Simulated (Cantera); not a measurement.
Cantera run, input and output.

```python
import numpy as np
import cantera as ct

gas = ct.Solution("gri30.yaml", transport_model="multicomponent")
show = ['H', 'C2H2', 'O']

rows = []
print(f"{'T/K':>7s}{'rho':>11s}{'cp':>10s}{'mu':>11s}{'lambda':>11s}{'Pr':>7s}" + "".join(f"{'D_' + s:>11s}" for s in show))
for T in [400, 650, 900, 1150, 1400, 1650]:
    gas.TPX = T, 420, {'NH3': 0.77, 'CH3OH': 0.62}
    Pr = gas.cp_mass * gas.viscosity / gas.thermal_conductivity
    D = [gas.mix_diff_coeffs_mole[gas.species_index(s)] for s in show]
    rows.append([gas.density, gas.cp_mass, gas.viscosity, gas.thermal_conductivity, Pr, *D])
    print(f"{T:7g}{gas.density:11.4e}{gas.cp_mass:10.1f}{gas.viscosity:11.4e}"
          f"{gas.thermal_conductivity:11.4e}{Pr:7.3f}" + "".join(f"{d:11.4e}" for d in D))
print("SI units: kg/m3, J/kg/K, Pa s, W/m/K, m2/s")
```

Output:

```
    T/K        rho        cp         mu     lambda     Pr        D_H     D_C2H2        D_O
    400 2.9963e-03    1868.7 1.3589e-05 3.6229e-02  0.701 4.3636e-02 5.8987e-03 1.2171e-02
    650 1.8439e-03    2428.3 2.2057e-05 7.4929e-02  0.715 1.0724e-01 1.4780e-02 2.9078e-02
    900 1.3317e-03    2849.4 2.9773e-05 1.1745e-01  0.722 1.9117e-01 2.6628e-02 5.1118e-02
   1150 1.0422e-03    3192.8 3.6725e-05 1.6146e-01  0.726 2.9253e-01 4.0997e-02 7.7620e-02
   1400 8.5609e-04    3447.9 4.3039e-05 2.0389e-01  0.728 4.0951e-01 5.7613e-02 1.0817e-01
   1650 7.2638e-04    3643.7 4.8841e-05 2.4441e-01  0.728 5.4094e-01 7.6294e-02 1.4247e-01
SI units: kg/m3, J/kg/K, Pa s, W/m/K, m2/s
```

Model: GRI-Mech 3.0 (53 species, 325 reactions), integrated in Cantera. Polar gases are described roughly by these parameters. The composition is frozen, though it would react at the higher temperatures.
